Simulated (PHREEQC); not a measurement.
Part of a PHREEQC output (ion-association model, wateq4f.dat) (species under 1e-09 mol/kgw left out):

```
Initial solution 1.

-----------------------------Solution composition------------------------------

	Elements           Molality       Moles

	Cu(2)             9.800e-03   9.800e-03
	S(6)              9.800e-03   9.800e-03

----------------------------Description of solution----------------------------

                                       pH  =   4.900      Charge balance
                                       pe  =   4.000
                        Activity of water  =   1.000
                 Ionic strength (mol/kgw)  =   2.760e-02
                       Mass of water (kg)  =   1.000e+00
                 Total alkalinity (eq/kg)  =   4.831e-16
                       Temperature (°C)  =  25.00
                  Electrical balance (eq)  =   7.598e-16
 Percent error, 100*(Cat-|An|)/(Cat+|An|)  =   0.00
                               Iterations  =   9
                                  Total H  = 1.110125e+02
                                  Total O  = 5.554544e+01

----------------------------Distribution of species----------------------------

                                               Log       Log       Log    mole V
   Species          Molality    Activity  Molality  Activity     Gamma  cm³/mol

   H+              1.436e-05   1.260e-05    -4.843    -4.900    -0.057      0.00
   H2O             5.551e+01   9.997e-01     1.744    -0.000     0.000     18.07
Cu(2)         9.800e-03
   Cu+2            6.887e-03   3.826e-03    -2.162    -2.417    -0.255     (0)
   CuSO4           2.894e-03   2.912e-03    -2.539    -2.536     0.003     (0)
   Cu2(OH)2+2      7.571e-06   4.031e-06    -5.121    -5.395    -0.274     (0)
   CuOH+           3.562e-06   3.035e-06    -5.448    -5.518    -0.070     (0)
   Cu(OH)2         4.999e-07   5.031e-07    -6.301    -6.298     0.003     (0)
S(6)          9.800e-03
   SO4-2           6.901e-03   3.728e-03    -2.161    -2.428    -0.267     (0)
   CuSO4           2.894e-03   2.912e-03    -2.539    -2.536     0.003     (0)
   HSO4-           5.342e-06   4.568e-06    -5.272    -5.340    -0.068     (0)

------------------------------Saturation indices-------------------------------

  Phase               SI** log IAP   log K(298 K,   1 atm)

  Antlerite         1.63      9.92    8.29  Cu3(OH)4SO4
  Brochantite       1.96     17.30   15.34  Cu4(OH)6SO4
  Chalcanthite     -2.21     -4.85   -2.64  CuSO4:5H2O
  Cu(OH)2          -1.26      7.38    8.64  Cu(OH)2
  CuOCuSO4         -8.99      2.54   11.53  CuO:CuSO4
  CuSO4            -7.86     -4.85    3.01  CuSO4
  H2(g)           -17.80    -20.95   -3.15  H2
  H2O(g)           -1.51     -0.00    1.51  H2O
  Langite           0.51     17.30   16.79  Cu4(OH)6SO4:H2O
  O2(g)           -47.59    -50.48   -2.89  O2
  Tenorite         -0.24      7.38    7.62  CuO

**For a gas, SI = log10(fugacity). Fugacity = pressure * phi / 1 atm.
  For ideal gases, phi = 1.
```

Problem. What share of the S does its main species hold, and what mean charge does dissolved S carry?

Solution. SO4-2 holds 70 % of the S; over all its species the charge per S is -1.41.

This is a speciation only: nothing precipitates in the calculation. Saturation is exceeded, for instance for Antlerite, Brochantite; the values hold only as long as no solid forms. Rows of some solids may be left out of the saturation table. The pe isn't typed and stays at its default of 4, so the indices of metals, sulfur and redox gases mean little.
